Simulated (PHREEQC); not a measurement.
Model water analysis in mg/kgw, 60 °C, pH 2.72, pe 8.3: Na 664; K 3.9; Ca 199; Mg 136; Cl 628; S(6) as SO4 2000; Al 61.8; B 0.062; Ba 2.75; Mn(2) 1.6.

Valence states are taken as typed.

The numbers come from PHREEQC with the ion-association model, phreeqc.dat.

Question: The ionic strength comes out as 0.0627 mol/kgw. What activity coefficients do AlSO4+, Na+, KSO4-, Al(SO4)2-, Ca+2 get?

Answer: AlSO4+ 0.80, Na+ 0.80, KSO4- 0.81, Al(SO4)2- 0.80, Ca+2 0.42.

Precipitation was switched off in this run. The solution is supersaturated, for example in Barite, so a real one may precipitate; this is no full list. Species that the database lacks are ignored. Away from 25 °C the constants follow the database's enthalpies or fits; those with neither stay at their 25 °C values.
